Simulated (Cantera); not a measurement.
Charge: 1 mol SiC, 0.011 mol CO2, 900 mol H2.

Points: T (K) = 1498, 1548, 1598, 1648, 1698, 1748, 1798, 1848, 1898, 1948, 1998, 2048, 2098; P (Pa) = 0.1, 1.5, 22, 320, 4600, 68000, 1e+06.

Cantera's Mixture.equilibrate('TP', solver="vcs", rtol=1e-11, max_steps=5000) on the NASA tables stopped like this:

```
ERROR: FAILURE its = 5001!

*******************************************************************************
CanteraError thrown by MultiPhase::equilibrate:
VCS solver failed. Return code: -1
*******************************************************************************
```

Q: What got this run through?

A: This is not unique; one that fits is The failure is numerical, not chemical. The same input converged with solver="gibbs", rtol=1e-10, max_steps=50000, and the result passed a check of the equilibrium conditions:
```
   1498        0.1  C(gr) + SiC(b)
   1548        0.1  C(gr) + SiC(b)
   1598        0.1  C(gr) + SiC(b)
   1648        0.1  C(gr)
   1698        0.1  C(gr)
   1748        0.1  C(gr)
   1798        0.1  C(gr)
   1848        0.1  C(gr)
   1898        0.1  C(gr)
   1948        0.1  C(gr)
   1998        0.1  C(gr)
   2048        0.1  gas only
   2098        0.1  gas only
   1498        1.5  SiC(b)
   1548        1.5  SiC(b)
   1598        1.5  C(gr) + SiC(b)
   1648        1.5  C(gr) + SiC(b)
   1698        1.5  C(gr) + SiC(b)
   1748        1.5  C(gr)
   1798        1.5  C(gr)
   1848        1.5  C(gr)
   1898        1.5  C(gr)
   1948        1.5  C(gr)
   1998        1.5  gas only
   2048        1.5  gas only
   2098        1.5  gas only
   1498         22  SiC(b)
   1548         22  SiC(b)
   1598         22  SiC(b)
   1648         22  SiC(b)
   1698         22  SiC(b)
   1748         22  SiC(b)
   1798         22  SiC(b)
   1848         22  C(gr) + SiC(b)
   1898         22  C(gr)
   1948         22  gas only
   1998         22  gas only
   2048         22  gas only
   2098         22  gas only
   1498        320  SiC(b)
   1548        320  SiC(b)
   1598        320  SiC(b)
   1648        320  SiC(b)
   1698        320  SiC(b)
   1748        320  SiC(b)
   1798        320  SiC(b)
   1848        320  SiC(b)
   1898        320  SiC(b)
   1948        320  SiC(b)
   1998        320  SiC(b)
   2048        320  gas only
   2098        320  gas only
   1498       4600  SiC(b)
   1548       4600  SiC(b)
   1598       4600  SiC(b)
   1648       4600  SiC(b)
   1698       4600  SiC(b)
   1748       4600  SiC(b)
   1798       4600  SiC(b)
   1848       4600  SiC(b)
   1898       4600  SiC(b)
   1948       4600  SiC(b)
   1998       4600  SiC(b)
   2048       4600  SiC(b)
   2098       4600  SiC(b)
   1498    6.8e+04  SiC(b)
   1548    6.8e+04  SiC(b)
   1598    6.8e+04  SiC(b)
   1648    6.8e+04  SiC(b)
   1698    6.8e+04  SiC(b)
   1748    6.8e+04  SiC(b)
   1798    6.8e+04  SiC(b)
   1848    6.8e+04  SiC(b)
   1898    6.8e+04  SiC(b)
   1948    6.8e+04  SiC(b)
   1998    6.8e+04  SiC(b)
   2048    6.8e+04  SiC(b)
   2098    6.8e+04  SiC(b)
   1498      1e+06  Si(cr) + SiC(b)
   1548      1e+06  Si(cr) + SiC(b)
   1598      1e+06  Si(cr) + SiC(b)
   1648      1e+06  Si(cr) + SiC(b)
   1698      1e+06  Si(L) + SiC(b)
   1748      1e+06  Si(L) + SiC(b)
   1798      1e+06  Si(L) + SiC(b)
   1848      1e+06  Si(L) + SiC(b)
   1898      1e+06  Si(L) + SiC(b)
   1948      1e+06  Si(L) + SiC(b)
   1998      1e+06  Si(L) + SiC(b)
   2048      1e+06  Si(L) + SiC(b)
   2098      1e+06  Si(L) + SiC(b)
```

The gas is ideal and each condensed phase is pure. Mutual solubility and eutectic melting of coexisting phases are not modelled.
